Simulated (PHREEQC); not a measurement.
A solution holds 1.6 mmol/kgw HF, 2.5 mmol/kgw H2SiF6, 1.9 mmol/kgw H3PO4 and 58 mmol/kgw HNO3, at 88 °C and 500 atm. Closed to the air; pH follows from the charge balance.

Equilibrium calculation in PHREEQC: ion-association model, phreeqc.dat.

**Question.** Give the saturation index SI = log(IAP/K) of Chalcedony (SiO2), Quartz (SiO2), before anything precipitates. Which could form?

**Answer.** Chalcedony +0.27; Quartz +0.54. Supersaturated: Chalcedony, Quartz. (pH 1.31.)

Under pressure, the constants of complexes without a molar volume in the database are unreliable. Constants without temperature data keep their 25 °C values here. SiF6-2 is the database's only silicon fluoride.

A positive SI says that a solid can form, not how fast.
